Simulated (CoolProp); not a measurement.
A single-stage vapour-compression cycle with the fluid: evaporating at 284.15 K (dew point), condensing at 309.15 K (bubble point), superheat 5 K, subcooling 5 K, compressor efficiency 0.85, no pressure losses. The same conditions are run with several fluids, on thermodynamics alone (safety and materials aside).

Values from CoolProp's reference Helmholtz-energy equation of state of each fluid (R1234yf: Lemmon 2022; isobutane: Bücker 2006; R404A: Lemmon 2003; R1234ze(E): Thol 2016; R1132(E): Akasaka 2024; c-C4F8 (RC318): Platzer 1990). The equations of Platzer and Polt are older, rougher fits. Blends and air are pseudo-pure fits.

```json
[
 {"fluid": "R1234yf", "cooling COP": "8.65", "pressure ratio": "2.04", "discharge temperature (K)": "___", "refrigerating effect (kJ/kg)": "133", "volumetric capacity (kJ/m³)": "___"},
 {"fluid": "isobutane", "cooling COP": "8.96", "pressure ratio": "2.10", "discharge temperature (K)": "___", "refrigerating effect (kJ/kg)": "304", "volumetric capacity (kJ/m³)": "1800"},
 {"fluid": "R404A", "cooling COP": "8.13", "pressure ratio": "1.98", "discharge temperature (K)": "319.1", "refrigerating effect (kJ/kg)": "131", "volumetric capacity (kJ/m³)": "___"},
 {"fluid": "R1234ze(E)", "cooling COP": "8.84", "pressure ratio": "2.15", "discharge temperature (K)": "315.2", "refrigerating effect (kJ/kg)": "154", "volumetric capacity (kJ/m³)": "2560"},
 {"fluid": "R1132(E)", "cooling COP": "8.33", "pressure ratio": "1.93", "discharge temperature (K)": "___", "refrigerating effect (kJ/kg)": "205", "volumetric capacity (kJ/m³)": "___"},
 {"fluid": "c-C4F8 (RC318)", "cooling COP": "___", "pressure ratio": "2.25", "discharge temperature (K)": "309.2", "refrigerating effect (kJ/kg)": "92.0", "volumetric capacity (kJ/m³)": "1600"}
]
```

Problem. Some entries are withheld; supply them.

Solution. 
- R1234yf, discharge temperature (K): 314.1
- R1234yf, volumetric capacity (kJ/m³): 3240
- isobutane, discharge temperature (K): 313.9
- R404A, volumetric capacity (kJ/m³): 5420
- R1132(E), discharge temperature (K): 326.4
- R1132(E), volumetric capacity (kJ/m³): 7420
- c-C4F8 (RC318), cooling COP: 8.70

The compression ends wet for: c-C4F8 (RC318).
